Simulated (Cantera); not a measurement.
What does this Cantera script print?

```python
import numpy as np
import cantera as ct

gas_names = """
    Electron C C+ C- CH CH+ CH2 CH3 CH2OH CH3O CH4 CH3OH CN CN+ CN- CO CO+ CO2 CO2+ COOH C2 C2+ C2- C2H
    CHCO,ketyl C2H2,acetylene C2H2,vinylidene CH2CO,ketene C2H3,vinyl CH3CN CH3CO,acetyl C2H4
    C2H4O,ethylen CH3CHO,ethanal CH3COOH (HCOOH)2 C2H5 C2H6 CH3OCH3 C2H5OH CCN CNC C2N2 C2O C3
    C3H3,propargyl C3H4,allene C3H4,propyne C3H4,cyclo- C3H5,allyl C3H6,propylene C3H6,cyclo- C3H6O
    C3H7,n-propyl C3H7,i-propyl C3H8 C3H8O,1propanol C3H8O,2propanol C3O2 C4 C4H2 C4H4,1,3-cyclo-
    C4H6,butadiene C4H6,2-butyne C4H6,cyclo- C4H8,1-butene C4H8,cis2-buten C4H8,tr2-butene
    C4H8,isobutene C4H8,cyclo- (CH3COOH)2 C4H9,n-butyl C4H9,i-butyl C4H9,s-butyl C4H9,t-butyl
    C4H10,isobutane C4H10,n-butane C4N2 C5 C5H6,1,3cyclo- C5H8,cyclo- C5H10,1-pentene C5H10,cyclo-
    C5H11,pentyl C5H11,t-pentyl C5H12,n-pentane C5H12,i-pentane CH3C(CH3)2CH3 C6H2 C6H5,phenyl
    C6H5O,phenoxy C6H6 C6H5OH,phenol C6H10,cyclo- C6H12,1-hexene C6H12,cyclo- C6H13,n-hexyl C7H7,benzyl
    C7H8 C7H8O,cresol C7H14,1-heptene C7H15,n-heptyl C7H16,n-heptane C8H8,styrene C8H10,ethylbenz
    C8H16,1-octene C8H17,n-octyl C8H18,isooctane C8H18,n-octane C9H19,n-nonyl C10H8,naphthale
    C10H21,n-decyl C12H9,o-bipheny C12H10,bipheny H H+ H- HCN HCO HCO+ HCCN HNC HNCO HNO HNO2 HNO3 HO2
    H2 H2+ H2- HCHO,formaldehy HCOOH H2O H2O+ H2O2 H3O+ N N+ N- NCO NH NH+ NH2 NH3 NH2OH NH4+ NO NO+ NO2
    NO2- NO3 NO3- N2 N2+ N2- N2H2 N2H4 N2O N2O+ O O+ O- OH OH+ OH- O2 O2+ O2- O3
""".split()
cond_names = """
    C(gr) C6H6(L) C7H8(L) C8H18(L),n-octa H2O(s) H2O(L)
""".split()


def load(file, names, dense=False):
    # The tables refer to 1 bar. Condensed volumes are neglected.
    table = {s.name: s for s in ct.Species.list_from_file(file)}
    out = []
    for n in names:
        d = dict(table[n].input_data)
        d["thermo"] = dict(d["thermo"], **{"reference-pressure": 1e5})
        if dense:
            d["equation-of-state"] = {"model": "constant-volume", "density": "1e6 g/cm^3"}
        out.append(ct.Species.from_dict(d))
    return out


gas = ct.Solution(thermo="ideal-gas", species=load("nasa_gas.yaml", gas_names))
cond = {s.name: ct.Solution(thermo="fixed-stoichiometry", species=[s], name=s.name)
        for s in load("nasa_condensed.yaml", cond_names, dense=True)}
atoms = {
    'CH3OH': {'C': 1, 'H': 4, 'O': 1},
    'NH3': {'N': 1, 'H': 3},
}
top_T = {'C(gr)': 4500}  # K; cautious upper limits of use, not melting points


def equilibrate(T, P, feed):
    n = {}
    for name, mol in feed.items():
        for a, k in atoms[name].items():
            n[a] = n.get(a, 0.0) + k * mol
    gas.TPX = T, P, n
    mass = sum(n.values()) * gas.mean_molecular_weight
    gas.equilibrate("TP")
    valid = [c for c in cond.values() if c.min_temp <= T <= top_T.get(c.name, c.max_temp)]
    mix = ct.Mixture([(gas, mass / gas.mean_molecular_weight)] + [(c, 0.0) for c in valid])
    mix.T, mix.P = T, P
    mix.equilibrate("TP", solver="vcs", rtol=1e-11, max_steps=5000)
    return mix


results = []
feed = {'CH3OH': 1, 'NH3': 0.89}  # mol
P = 31000  # Pa
for T in [2500, 3000, 3500, 4000, 4500, 5000]:
    mix = equilibrate(T, P, feed)
    results.append((T, P, feed, dict(zip(mix.species_names, mix.species_moles))))

top = {s: max(r[3][s] / sum(r[3][g] for g in gas_names) for r in results) for s in gas_names}
cols = sorted((s for s in top if top[s] > 1e-06), key=lambda s: -top[s])[:7]
seen = [c for c in cond_names if any(r[3].get(c, 0) > 1e-12 for r in results)]
print("log10 of partial pressures in bar; condensed amounts in mol")
print(f"{'T/K':>10s}" + "".join(f"{s[:9]:>10s}" for s in cols + seen))
for T, P, feed, n in results:
    ng = sum(n[g] for g in gas_names)
    print(f"{T:10.4g}" + "".join(f"{np.log10(max(n[s] / ng * P / 1e5, 1e-99)):10.3f}" for s in cols)
          + "".join(f"{n.get(c, 0):10.4g}" for c in seen))
```

Output:

```
log10 of partial pressures in bar; condensed amounts in mol
       T/K         H        H2        CO        N2         N         O         C
      2500    -1.942    -0.685    -1.196    -1.548    -7.308    -7.747    -8.907
      3000    -1.197    -0.790    -1.235    -1.587    -5.650    -5.985    -6.896
      3500    -0.785    -1.113    -1.322    -1.674    -4.491    -4.836    -5.402
      4000    -0.638    -1.681    -1.391    -1.745    -3.623    -4.038    -4.217
      4500    -0.606    -2.289    -1.418    -1.780    -2.936    -3.308    -3.373
      5000    -0.603    -2.822    -1.446    -1.831    -2.395    -2.696    -2.728
```

Equilibrium computed with Cantera from the NASA thermochemical tables; the gas is ideal and each condensed phase is pure.
